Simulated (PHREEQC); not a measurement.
Predominance of Mn at 25 °C: total Mn 3e-06 mol/kgw, Br 0.017, in an inert sodium salt; pH is set by adding NaOH or an inert acid, and the ionic strength runs from 0.15 to 0.30 mol/kgw over the map. No CO2 enters from the air. The second axis is pe, inside the stability field of water, with full redox equilibrium. Solids allowed: Pyrochroite, Pyrolusite, Manganite, Hausmannite, Bixbyite. Others were left out.  Each point names the form that holds most of the Mn.

Model: ion-association model, wateq4f.dat, run in PHREEQC.

### Question
At pe = 10, how does the predominant form change with pH (grid from 1 to 10, step 1)?

### Answer
Mn+2 at pH 1 to 6; Pyrolusite (solid) at pH 7 to 10.

### Question
At pe = 0, how does the predominant form change with pH (grid from 1 to 13, step 1)?

### Answer
Mn+2 at pH 1 to 9; Hausmannite (solid) at pH 10 to 13.

Phases and species missing from the database can't appear, and slow reactions may keep a real system off this map.  Bromine and chlorine redox is not in the database.
